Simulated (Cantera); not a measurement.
Feed: 1 mol Si3N4, 4.8 mol H2O, a varied amount of H2, at 7.80e-5 bar.

Method: chemical equilibrium by Gibbs-energy minimisation in Cantera with the NASA 1993 tables (ideal gas, pure condensed phases). Candidate condensed phases: H2O, Si, SiO2, Si2N2O, Si3N4; 35 gas species. Mutual solubility and eutectic melting of coexisting phases are not modelled. The tables hold silica as quartz up to 1696 K and as liquid above; real silica turns to tridymite and cristobalite and melts near 1996 K. The numbers say what is thermodynamically allowed, not how fast it happens.

Stable condensed phases, one row left out:

```
T in °C \ n(H2) in mol
         6.3 8.1  11  14  18  23  29
   1750    A   A   A   A   A   A   A
   1700    A   A   A   A   A   A   A
   1650    A   A   A   A   A   A   A
   1600    A   A   A   A   A   A   A
   1550    A   A   A   A   A   A   A
   1500    B   B   B   A   A   A   A
   1400    B   B   B   B   B   B   B
   1350    B   B   B   B   B   B   B
   1300    B   B   B   B   B   B   B
   1250    B   B   B   B   B   B   B
   1200    B   B   B   B   B   B   B
   1150    B   B   B   B   B   B   B
   1100    C   C   C   C   C   B   B
```

A: gas only; B: SiO2; C: SiO2 + Si2N2O.

### Question
Give the row for 1450 °C.

### Answer
6.3: SiO2; 8.1: SiO2; 11: SiO2; 14: SiO2; 18: SiO2; 23: SiO2; 29: gas only.
